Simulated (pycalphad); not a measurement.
Computed with pycalphad from the COST 507 light-alloy database (1999), at 1 atm. The data set is of 1999 and partly superseded. Kinetics are ignored, which matters at the lower temperatures.

Q: Which phases does Cr-58 at.% Mn hold at 417 °C, with what compositions and amounts?

A: bcc with 24.8 at.% Mn and CR3MN5 with 62.5 at.% Mn. The lever rule gives (58 − 24.8)/(62.5 − 24.8) = 0.88 of CR3MN5 and 0.12 of bcc.

Q: Which phases does Cr-65 at.% Mn hold at 322 °C, with what compositions and amounts?

A: CR3MN5 with 62.5 at.% Mn and SIGMA with 71.5 at.% Mn. The lever rule gives (65 − 62.5)/(71.5 − 62.5) = 0.28 of SIGMA and 0.72 of CR3MN5.

Q: Which phases does Cr-66 at.% Mn hold at 734 °C, with what compositions and amounts?

A: CR3MN5 with 62.5 at.% Mn and SIGMA with 71.7 at.% Mn. The lever rule gives (66 − 62.5)/(71.7 − 62.5) = 0.38 of SIGMA and 0.62 of CR3MN5.

Q: Which phases does Cr-38 at.% Mn hold at 702 °C, with what compositions and amounts?

A: bcc with 34.9 at.% Mn and CR3MN5 with 62.5 at.% Mn. The lever rule gives (38 − 34.9)/(62.5 − 34.9) = 0.11 of CR3MN5 and 0.89 of bcc.

Database names, with the compositions (at.%) that they take in these runs: SIGMA: Mn 71-81 Cr 19-29; CR3MN5: Mn 62 Cr 38.
